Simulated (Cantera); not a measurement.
Fluorocarbon and chlorocarbon gases: CF4

A closed system holds: 1 mol CF4, held at 2848.15 K and 0.133 bar.

Cantera equilibrium calculation (NASA polynomials, part measured and part estimated; ideal gas, pure solids and liquids). Candidate condensed phases: C; 13 gas species. Gases not in the tables: C2F6 and larger saturated fluorocarbons. Kinetics and transport are ignored.

The x(F) comes out as 0.661, the x(CF2) is 0.295 and the x(CF) is 0.0209. The x(CF4) is 0.0143, the x(CF3) is 0.00848 and the x(C2F2) comes out as 4.00e-5. The x(C) is 3.16e-5 and the x(C3) is 2.34e-5. The x(F2) is 1.30e-5. The gas amount is 2.953 mol. The log10 activity of C(graphite) (absent) comes out as -0.42.
